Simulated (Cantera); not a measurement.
Predominance diagram of Fe at 1125 K against the partial pressures of O₂ and S₂ (log10, bar). Cantera with NASA thermochemical tables; ideal gases at 1 bar, condensed phases pure. Candidates: Fe(α), FeO(s), FeS(s), Fe₂O₃(s), Fe₃O₄(s). Only these pure phases compete in this equilibrium. FeO, FeS: taken at fixed stoichiometry.

Which phase is stable at these pairs, and which metal-bearing vapour leads over it? (-14.1, -4.5); (-7, -19); (-29.6, 1); (-11.3, -6.3); (-16.9, -6.3); (-21.1, -9.9); (-21.1, -0.8)


```tsv
log p(O₂)	log p(S₂)	phase	chief vapour	log p (bar)
-14.1	-4.5	Fe₃O₄(s)	Fe	-13.8
-7	-19	Fe₂O₃(s)	FeO	-16.8
-29.6	1	FeS(s)	Fe	-16.2
-11.3	-6.3	Fe₃O₄(s)	Fe	-15.6
-16.9	-6.3	FeS(s)	Fe	-12.5
-21.1	-9.9	Fe(α)	Fe	-11.5
-21.1	-0.8	FeS(s)	Fe	-15.3
```
